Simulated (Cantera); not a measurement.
**Reactions in the system N-O-Si**

Cantera with NASA thermochemical tables; ideal gases at 1 bar, condensed phases pure. Values are per mole of reaction as written; species without (g) are pure solids or liquids, kept so even where they would boil at 1 bar. The tables hold silica as quartz up to 1696 K and as liquid above; real silica melts near 1996 K as cristobalite.

2 Si2N2O + SiO2 ⇌ 5 Si(g) + 4 NO(g)

| T (K) | ΔH° (kJ) | ΔS° (J/K) | ΔG° (kJ) | log10 K | condensed phases |
|---|---|---|---|---|---|
| 300 | 5420.9 | 1549.6 | 4956.1 | -862.91 | Si2N2O(s), SiO2(α-quartz) |
| 975 | 5393.6 | 1514.7 | 3916.8 | -209.83 | Si2N2O(s), SiO2(β-quartz) |
| 1050 | 5388.7 | 1509.8 | 3803.4 | -189.20 | Si2N2O(s), SiO2(β-quartz) |
| 1125 | 5383.6 | 1505.2 | 3690.3 | -171.34 | Si2N2O(s), SiO2(β-quartz) |
| 1200 | 5378.3 | 1500.6 | 3577.6 | -155.72 | Si2N2O(s), SiO2(β-quartz) |
| 1275 | 5372.9 | 1496.2 | 3465.2 | -141.96 | Si2N2O(s), SiO2(β-quartz) |
| 1350 | 5367.4 | 1492.0 | 3353.2 | -129.74 | Si2N2O(s), SiO2(β-quartz) |
| 1425 | 5361.7 | 1487.9 | 3241.4 | -118.81 | Si2N2O(s), SiO2(β-quartz) |
| 1500 | 5355.8 | 1483.9 | 3130.0 | -108.99 | Si2N2O(s), SiO2(β-quartz) |
| 1575 | 5349.8 | 1480.0 | 3018.8 | -100.12 | Si2N2O(s), SiO2(β-quartz) |

2 Si3N4 + 7 O(g) ⇌ 3 Si2N2O + 2 NO2(g)

```csv
T (K),ΔH° (kJ),ΔS° (J/K),ΔG° (kJ),log10 K
300,-3028.9,-735.3,-2808.3,488.95
975,-3032.6,-749.1,-2302.3,123.34
1050,-3032.7,-749.2,-2246.1,111.74
1125,-3033.0,-749.4,-2189.9,101.68
1200,-3033.5,-749.8,-2133.7,92.88
1275,-3034.1,-750.3,-2077.4,85.11
1350,-3034.7,-750.8,-2021.2,78.20
1425,-3035.4,-751.3,-1964.8,72.02
1500,-3036.1,-751.8,-1908.5,66.46
1575,-3036.7,-752.2,-1852.1,61.42
```
